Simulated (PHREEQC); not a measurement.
HF is added in steps, without added water, to 1 kg of water holding 0.0064 mol/kgw KHCO3 and 0.027 mol/kgw Na2HPO4, at 25 °C. Oxygen is held at 0.21 atm. The system is closed to CO2. The run lets Nahcolite, Natron precipitate or redissolve, and no other solid.

Base run: PHREEQC, ion-association model, wateq4f.dat. Each further column changes one thing. The table gives HCO3- (mol/kgw).

| HF added (mol) | base | KHCO3 from 0.0064 to 0.00576 mol/kgw | temperature from 25 to 45 °C | diluted 100-fold with water | no solid may form |
|---|---|---|---|---|---|
| 0 | 0.00588 | 0.00528 | 0.00576 | 6.20e-5 | 0.00588 |
| 0.008625 | 0.00572 | 0.00515 | 0.00573 | 1.62e-8 | 0.00572 |
| 0.01438 | 0.00517 | 0.00464 | 0.00519 | 1.19e-8 | 0.00517 |
| 0.023 | 0.00374 | 0.00331 | 0.00377 | 9.17e-9 | 0.00374 |
| 0.03163 | 0.000927 | 0.000623 | 0.000975 | 7.71e-9 | 0.000927 |
| 0.03737 | 4.18e-5 | 3.21e-5 | 6.78e-5 | 7.06e-9 | 4.18e-5 |
| 0.046 | 1.38e-5 | 1.16e-5 | 2.23e-5 | 6.33e-9 | 1.38e-5 |
| 0.05462 | 8.39e-6 | 7.22e-6 | 1.33e-5 | 5.79e-9 | 8.39e-6 |
| 0.06037 | 6.69e-6 | 5.79e-6 | 1.05e-5 | 5.51e-9 | 6.69e-6 |
| 0.069 | 5.17e-6 | 4.50e-6 | 7.99e-6 | 5.14e-9 | 5.17e-6 |
| 0.07762 | 4.23e-6 | 3.70e-6 | 6.45e-6 | 4.85e-9 | 4.23e-6 |
| 0.08338 | 3.79e-6 | 3.32e-6 | 5.72e-6 | 4.68e-9 | 3.79e-6 |
| 0.092 | 3.28e-6 | 2.88e-6 | 4.89e-6 | 4.45e-9 | 3.28e-6 |

wateq4f.dat counts part of the HF as a dimer, H2F2, which phreeqc.dat doesn't know; its constant is uncertain. H3PO4, which wateq4f.dat lacks, is added to it with the constant of phreeqc.dat. At this temperature some constants are extrapolated from 25 °C, and those without enthalpy data are left unchanged.
